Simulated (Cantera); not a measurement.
A Cantera script and what it prints.

```python
import numpy as np
import cantera as ct

gas_names = """
    O2 S2
""".split()
cond_names = """
    Fe(a) FeO(s) FeS(c) FeSO4(s) FeS2(s) Fe2O3(s) Fe2S3O12(s) Fe3O4(s)
""".split()


# ... load() reads the species with a 1 bar reference pressure and builds the phases ...
species = {s.name: s for s in load("nasa_gas.yaml", gas_names) + load("nasa_condensed.yaml", cond_names)}
T = 925
g = {n: (s.thermo.h(T) - T * s.thermo.s(T)) / (ct.gas_constant * T * np.log(10)) for n, s in species.items()}
valid = cond_names  # the entries whose range holds T


def stable(la, lb):
    # potentials (over RT ln 10) of the two non-metals from log10 p(O2) and log10 p(S2) in bar
    mu = {}
    mu["O"] = (g["O2"] + la) / 2
    mu["S"] = (g["S2"] + lb) / 2
    cost = {}
    for n in valid:
        c = species[n].composition
        cost[n] = (g[n] - sum(c.get(e, 0) * m for e, m in mu.items())) / c["Fe"]
    return min(cost, key=cost.get)


results = []
for lb in [1, -1.1, -3.2, -5.2, -7.3, -9.4, -11.5, -13.6, -15.7, -17.8, -19.8, -21.9, -24]:
    row = [stable(la, lb) for la in [-34, -32.5, -30.9, -29.4, -27.8, -26.3, -24.7, -23.2, -21.6, -20.1, -18.5, -17, -15.5, -13.9, -12.4, -10.8, -9.3, -7.7, -6.2, -4.6, -3.1, -1.5, 0]]
    results.append(row)
    print(f"{lb:6.1f}  " + " ".join(f"{valid.index(n):x}" for n in row))
print("key: " + ", ".join(f"{i:x} {n}" for i, n in enumerate(valid)))
```

It prints:

```
   1.0  4 4 4 4 4 4 4 4 4 4 4 4 4 4 3 3 6 6 6 6 6 6 6
  -1.1  4 4 4 4 4 4 4 4 4 4 4 4 4 7 3 3 6 6 6 6 6 6 6
  -3.2  2 2 2 2 2 2 2 2 2 2 2 2 7 7 3 3 6 6 6 6 6 6 6
  -5.2  2 2 2 2 2 2 2 2 2 2 2 7 7 7 5 3 3 6 6 6 6 6 6
  -7.3  2 2 2 2 2 2 2 2 2 2 7 7 7 7 5 3 3 6 6 6 6 6 6
  -9.4  2 2 2 2 2 2 2 2 1 7 7 7 7 7 5 5 3 6 6 6 6 6 6
 -11.5  0 0 0 0 0 0 0 1 1 7 7 7 7 7 5 5 3 3 6 6 6 6 6
 -13.6  0 0 0 0 0 0 0 1 1 7 7 7 7 7 5 5 5 3 6 6 6 6 6
 -15.7  0 0 0 0 0 0 0 1 1 7 7 7 7 7 5 5 5 3 6 6 6 6 6
 -17.8  0 0 0 0 0 0 0 1 1 7 7 7 7 7 5 5 5 5 3 6 6 6 6
 -19.8  0 0 0 0 0 0 0 1 1 7 7 7 7 7 5 5 5 5 5 6 6 6 6
 -21.9  0 0 0 0 0 0 0 1 1 7 7 7 7 7 5 5 5 5 5 6 6 6 6
 -24.0  0 0 0 0 0 0 0 1 1 7 7 7 7 7 5 5 5 5 5 5 6 6 6
key: 0 Fe(a), 1 FeO(s), 2 FeS(c), 3 FeSO4(s), 4 FeS2(s), 5 Fe2O3(s), 6 Fe2S3O12(s), 7 Fe3O4(s)
```

Source: NASA polynomial tables (part measured, part estimated), evaluated in Cantera. FeO, FeS: taken at fixed stoichiometry. Part of the grid cannot be reached: there another gas would pass 10 bar, or a non-metal would condense.
